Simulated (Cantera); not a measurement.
A perfectly stirred reactor is fed with 48.8 % CH4, 48.8 % CO2, 2.49 % N2, at 18000 Torr; it is held at 1550 K, and followed from long to short residence time.

Model: GRI-Mech 3.0 (53 species, 325 reactions), integrated in Cantera. The pressure lies above the range GRI-Mech 3.0 was tuned for (to about 10 atm).

One state of this run: x CH4 = 0.253; x CO2 = 0.302; x O2 = <1e-12; x O = <1e-12; x OH = 5.83e-8; x CH2CO = 2.02e-5; x H2O2 = <1e-12. x: mole fraction; the columns are a selection and need not sum to one.

Q: Which value of τ (s) does it belong to?
A. 0.046
B. 0.14
C. 0.43
D. 0.0048

A: A, 0.046
